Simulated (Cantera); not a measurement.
What does this Cantera script print?

```python
import numpy as np
import cantera as ct

gas = ct.Solution("gri30.yaml")
gas.TPX = 2000, 170000, {'CH4': 1, 'CO2': 0.32}
inlet = ct.Reservoir(gas, clone=True)

reactor = ct.IdealGasConstPressureReactor(gas, energy="off", clone=False)
exhaust = ct.Reservoir(gas, clone=True)
tau = [14, 6.3, 2.9, 1.3, 0.58, 0.26, 0.12, 0.054, 0.024, 0.011, 0.005][0]
for a, b in ((inlet, reactor), (reactor, exhaust)):
    ct.MassFlowController(a, b, mdot=lambda t: reactor.mass / tau)
net = ct.ReactorNet([reactor])
show = ['CH4', 'CO2', 'H2', 'CH2CO', 'H2O2', 'C2H4', 'CH2O']

rows = []
print(f"{'tau/s':>10s}{'T/K':>9s}" + "".join(f"{s:>11s}" for s in show))
for tau in [14, 6.3, 2.9, 1.3, 0.58, 0.26, 0.12, 0.054, 0.024, 0.011, 0.005]:
    net.initial_time = 0.0
    net.advance(30 * tau)
    before = gas.X
    net.advance(40 * tau)
    drift = np.max(np.abs(gas.X - before) / (gas.X + 1e-9))
    rows.append([gas.T, *gas[show].X, drift])
    print(f"{tau:10.3e}{gas.T:9.1f}" + "".join(f"{x:11.3e}" for x in gas[show].X))
```

It prints:

```
     tau/s      T/K        CH4        CO2         H2      CH2CO       H2O2       C2H4       CH2O
 1.400e+01   2000.0  4.709e-03  1.522e-05  6.233e-01  7.690e-07  1.619e-17  8.961e-04  1.054e-07
 6.300e+00   2000.0  4.917e-03  3.357e-05  6.230e-01  8.875e-07  7.838e-17  8.963e-04  1.057e-07
 2.900e+00   2000.0  5.333e-03  7.248e-05  6.223e-01  1.135e-06  3.638e-16  8.967e-04  1.067e-07
 1.300e+00   2000.0  6.173e-03  1.602e-04  6.209e-01  1.676e-06  1.764e-15  8.980e-04  1.094e-07
 5.800e-01   2000.0  7.719e-03  3.523e-04  6.181e-01  2.817e-06  8.434e-15  9.020e-04  1.174e-07
 2.600e-01   2000.0  1.030e-02  7.563e-04  6.128e-01  5.115e-06  3.799e-14  9.130e-04  1.417e-07
 1.200e-01   2000.0  1.417e-02  1.527e-03  6.038e-01  9.339e-06  1.486e-13  9.381e-04  2.095e-07
 5.400e-02   2000.0  2.009e-02  2.995e-03  5.889e-01  1.711e-05  5.266e-13  9.919e-04  3.984e-07
 2.400e-02   2000.0  2.883e-02  5.603e-03  5.665e-01  2.989e-05  1.552e-12  1.095e-03  8.728e-07
 1.100e-02   2000.0  4.101e-02  9.881e-03  5.389e-01  4.672e-05  3.475e-12  1.275e-03  1.862e-06
 5.000e-03   2000.0  5.911e-02  1.757e-02  5.075e-01  6.484e-05  6.042e-12  1.614e-03  3.786e-06
```

Cantera simulation using GRI-Mech 3.0 (53 species, 325 reactions); the numbers are that mechanism's predictions, not measurements. GRI-Mech 3.0 stops at C3 and has no aromatics, soot or wall deposition, so with more carbon than oxygen in the feed, carbon stays in small species such as C2H2 where larger ones or solid carbon would form.
